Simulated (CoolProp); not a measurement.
The fluid at 293.15 K and 1.7 MPa (stagnation) flows isentropically through a choked orifice. The same conditions are run with several fluids, on thermodynamics alone (safety and materials aside).

The numbers come from the reference Helmholtz-energy equation of state of each fluid (CHF3 (R23): Penoncello 2003; methane: Setzmann 1991; nitrogen: Span 2000; CH3F (R41): Lemmon 2006; fluorine: de Reuck 1990) in CoolProp.

Task: Rank CHF3 (R23), methane, nitrogen, CH3F (R41), fluorine by throat to inlet pressure ratio, highest first.

Result: CHF3 (R23) (0.571), CH3F (R41) (0.553), methane (0.542), fluorine (0.531), nitrogen (0.526)

```
fluid       mass flux (kg/(m² s))  throat temperature (K)
----------  ---------------------  ----------------------
CHF3 (R23)                   6330                   263.5
methane                      2970                   252.2
nitrogen                     3970                   243.5
CH3F (R41)                   4580                   255.1
fluorine                     4590                   246.6
```
